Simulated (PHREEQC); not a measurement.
PHREEQC input (ion-association model, wateq4f.dat):

```
SOLUTION_MASTER_SPECIES
  An  An-  0  An  62.0  # stands for a non-complexing anion
SOLUTION_SPECIES
  An- = An-
    -log_k 0
    -gamma 3.0 0
PHASES
  Fix_H+
    H+ = H+
    -log_k 0
SOLUTION 1
  temp 25
  units mmol/kgw
  pH 7 charge
  Cl 0.01134
  Cd 0.0053
  S(6) 0.018
  Ag 0.036
  Zn 0.00037
  Na 1
  An 1
END
SELECTED_OUTPUT 1
  -reset false
  -pH true
  -pe true
  -ionic_strength true
  -water true
  -totals Ag Cd Cl Na S Zn S(-2) S(6)
  -molalities Hfo_wOH Hfo_wOH2+ Hfo_wO- Hfo_sOH Hfo_sOH2+ Hfo_sO- Hfo_sOZn+ Hfo_wOZn+ Hfo_sOAg Hfo_wOAg
    Hfo_sOCd+ Hfo_wOCd+ Hfo_wSO4- Hfo_wOHSO4-2
  -saturation_indices Zn(OH)2-e Zn4(OH)6SO4 Zn5(OH)8Cl2 Cd(OH)2 CdOHCl Cerargyrite Ag2O Ag2SO4 Halite Mirabilite
    Goslarite
USER_PUNCH 1
  -headings sigma psi
  10 PUNCH EDL("sigma", "Hfo"), EDL("psi", "Hfo")
PRINT
  -reset false
USE solution 1
SURFACE 1
  Hfo_wOH 0.000359551 600 0.16
  Hfo_sOH 8.98876e-06
EQUILIBRIUM_PHASES 1
  Fix_H+ -4 HAn 10
    -force_equality true
  O2(g) -0.68 10
END
# ... the last block is repeated for the other 12 points of pH, with NaOH or the acid as the point needs
```

Selected output (columns that matter, 11 of 13 rows; pH added in front):

```
pH	mu	Ag	Cd	Na	S	Zn	si_Zn(OH)2-e	si_Zn4(OH)6SO4	si_Zn5(OH)8Cl2	si_Cd(OH)2	si_CdOHCl	si_Cerargyrite	si_Ag2O	si_Halite
4	0.001209	3.5967e-05	5.2997e-06	0.001	1.7543e-09	3.6994e-07	-9.9983	-39.223	-48.968	-10.994	-9.8522	0.2927	-13.518	-9.5872
4.67	0.001104	3.582e-05	5.296e-06	0.001	1.3881e-08	3.6905e-07	-8.6566	-34.292	-43.598	-9.6514	-9.1789	0.2924	-12.18	-9.5857
5.33	0.0010722	3.5203e-05	5.2393e-06	0.001	1.5392e-07	3.5593e-07	-7.3515	-29.345	-38.392	-8.3352	-8.5221	0.2857	-10.875	-9.5848
6.67	0.0010541	3.1562e-05	2.7318e-06	0.001	1.042e-05	8.3716e-08	-5.3024	-21.997	-30.82	-5.9386	-7.4627	0.241	-8.2896	-9.582
7.33	0.001061	3.0345e-05	9.171e-07	0.0010095	1.7054e-05	1.7121e-08	-4.6814	-20.619	-29.034	-5.094	-7.2772	0.2247	-7.004	-9.577
8	0.0010654	2.6591e-05	1.1818e-07	0.0010208	1.7948e-05	1.7607e-09	-4.3999	-20.811	-28.961	-4.6466	-7.4972	0.1699	-5.779	-9.5696
8.67	0.0010709	1.8112e-05	8.9128e-09	0.0010365	1.7997e-05	3.3755e-10	-4.2799	-21.67	-29.689	-4.4413	-7.9559	0.0088	-4.7731	-9.557
9.33	0.0010906	7.8369e-06	6.1232e-10	0.0010685	1.8e-05	2.6134e-10	-4.2119	-22.718	-30.654	-4.3403	-8.5076	-0.3487	-4.1827	-9.5367
10.67	0.0015716	5.3402e-07	2.2155e-11	0.0015703	1.8e-05	4.3297e-10	-4.0271	-24.672	-32.406	-4.1437	-9.6488	-1.5347	-3.8793	-9.3702
11.33	0.0033867	1.5969e-07	3.1721e-11	0.0034093	1.8e-05	1.2838e-09	-3.7344	-24.856	-32.278	-3.8496	-10.023	-2.1496	-3.7728	-9.0499
12	0.012393	1.3595e-07	1.7328e-10	0.012468	1.8e-05	1.9893e-08	-3.0276	-23.464	-30.129	-3.1203	-9.9857	-2.6247	-3.3384	-8.5304
```

Along this series the solution becomes supersaturated in solids that the run did not let form, among them Cerargyrite. Species that the database lacks are ignored.
